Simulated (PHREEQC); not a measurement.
Predominance of Al at 25 °C: total Al 8e-06 mol/kgw, in an inert sodium salt; pH is set by adding NaOH or an inert acid, and the ionic strength runs from 0.10 to 0.25 mol/kgw over the map. No CO2 enters from the air. The second axis is log10 of total F in mol/kgw; Al is present as Al, under 0.21 atm of O2. Only these solids could form: Gibbsite.  Each point names the form that holds most of the Al.

The numbers come from PHREEQC with the ion-association model, wateq4f.dat.

```
log total F | pH from 4 to 13 in steps of 0.75
  -2.6 | c  c  c  c  c  b  b  a  a  a  a  a  a
 -2.93 | c  c  c  c  c  b  b  a  a  a  a  a  a
 -3.27 | c  c  c  c  b  b  b  a  a  a  a  a  a
  -3.6 | c  c  c  c  b  b  b  a  a  a  a  a  a
 -3.93 | d  d  d  b  b  b  b  a  a  a  a  a  a
 -4.27 | d  d  d  b  b  b  b  a  a  a  a  a  a
  -4.6 | d  d  d  b  b  b  b  a  a  a  a  a  a
 -4.93 | f  f  b  b  b  b  b  a  a  a  a  a  a
 -5.27 | f  f  b  b  b  b  b  a  a  a  a  a  a
  -5.6 | e  e  b  b  b  b  b  a  a  a  a  a  a
 -5.93 | e  e  b  b  b  b  b  a  a  a  a  a  a
 -6.27 | e  e  b  b  b  b  b  a  a  a  a  a  a
  -6.6 | e  e  b  b  b  b  b  a  a  a  a  a  a
```

Key: a = Al(OH)4-, b = Gibbsite (solid), c = AlF3 (aq), d = AlF2+, e = Al+3, f = AlF+2.

Phases and species missing from the database can't appear, and slow reactions may keep a real system off this map. Fluoro complexes past AlF4- and FeF3 are missing from the database.
